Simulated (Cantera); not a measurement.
Cantera with NASA thermochemical tables; ideal gases at 1 bar, condensed phases pure. Values are per mole of reaction as written; species without (g) are pure solids or liquids, kept so even where they would boil at 1 bar.

Problem. Between 300 and 1748 K, where is each reaction favourable under standard conditions?
- 3 C2H2(g) + 8 O3(g) + 12 K(g) = 6 OH(g) + 6 K2CO3

Solution. 
- 3 C2H2(g) + 8 O3(g) + 12 K(g) = 6 OH(g) + 6 K2CO3: ΔG° is -8831 kJ at 300 K and -5889 kJ at 1748 K; it stays negative (K > 1). ΔH° is -8818 kJ and ΔS° -1676 J/K at 1748 K.
